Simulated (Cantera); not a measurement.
Cantera with NASA thermochemical tables; ideal gases at 1 bar, condensed phases pure. Values are per mole of reaction as written; species without (g) are pure solids or liquids, kept so even where they would boil at 1 bar. VN, VO: taken at fixed stoichiometry.

Task: Between 950 and 1350 K, where is each reaction favourable under standard conditions?
- 2 VN + 4 NO(g) = 3 N2(g) + 2 VO2(g)
- O3(g) + 3 V = 3 VO

Result: 
- 2 VN + 4 NO(g) = 3 N2(g) + 2 VO2(g): ΔG° is -564 kJ at 950 K and -624 kJ at 1350 K; it stays negative (K > 1). ΔH° is -428 kJ and ΔS° 145 J/K at 1350 K.
- O3(g) + 3 V = 3 VO: ΔG° is -1251 kJ at 950 K and -1183 kJ at 1350 K; it stays negative (K > 1). ΔH° is -1403 kJ and ΔS° -163 J/K at 1350 K.
